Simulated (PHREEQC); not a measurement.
Part of a PHREEQC output (ion-association model, wateq4f.dat) (species under 1e-09 mol/kgw left out):

```
Initial solution 1.

-----------------------------Solution composition------------------------------

	Elements           Molality       Moles

	B                 5.700e-03   5.700e-03
	K                 1.900e-01   1.900e-01
	Si                3.100e-07   3.100e-07

----------------------------Description of solution----------------------------

                                       pH  =  13.120      Charge balance
                                       pe  =   4.000
                        Activity of water  =   0.994
                 Ionic strength (mol/kgw)  =   1.900e-01
                       Mass of water (kg)  =   1.000e+00
                 Total alkalinity (eq/kg)  =   1.900e-01
                       Temperature (°C)  =  25.00
                  Electrical balance (eq)  =   1.665e-16
 Percent error, 100*(Cat-|An|)/(Cat+|An|)  =   0.00
                               Iterations  =  12
                                  Total H  = 1.112081e+02
                                  Total O  = 5.570762e+01

----------------------------Distribution of species----------------------------

                                               Log       Log       Log    mole V
   Species          Molality    Activity  Molality  Activity     Gamma  cm³/mol

   OH-             1.843e-01   1.310e-01    -0.734    -0.883    -0.148     (0)
   H2O             5.551e+01   9.935e-01     1.744    -0.003     0.000     18.07
B             5.700e-03
   H2BO3-          5.700e-03   3.910e-03    -2.244    -2.408    -0.164     (0)
   H3BO3           4.936e-07   5.156e-07    -6.307    -6.288     0.019     (0)
K             1.900e-01
   K+              1.900e-01   1.360e-01    -0.721    -0.866    -0.145     (0)
Si            3.100e-07
   H2SiO4-2        2.085e-07   6.570e-08    -6.681    -7.182    -0.501     (0)
   H3SiO4-         1.015e-07   7.330e-08    -6.994    -7.135    -0.141     (0)

------------------------------Saturation indices-------------------------------

  Phase               SI** log IAP   log K(298 K,   1 atm)

  Chalcedony       -6.87    -10.42   -3.55  SiO2
  Cristobalite     -6.83    -10.42   -3.59  SiO2
  H2(g)           -34.24    -37.39   -3.15  H2
  H2O(g)           -1.51     -0.00    1.51  H2O
  O2(g)           -14.71    -17.61   -2.89  O2
  Quartz           -6.44    -10.42   -3.98  SiO2
  Silicagel        -7.40    -10.42   -3.02  SiO2
  SiO2(a)          -7.71    -10.42   -2.71  SiO2

**For a gas, SI = log10(fugacity). Fugacity = pressure * phi / 1 atm.
  For ideal gases, phi = 1.
```

Problem. What share of the Si does its main species hold, and what mean charge does dissolved Si carry?

Solution. H2SiO4-2 holds 67 % of the Si; over all its species the charge per Si is -1.67.

This is a speciation only: nothing precipitates in the calculation. Species that the database lacks are ignored. Rows of some solids may be left out of the saturation table. The pe isn't typed and stays at its default of 4, so the indices of metals, sulfur and redox gases mean little.
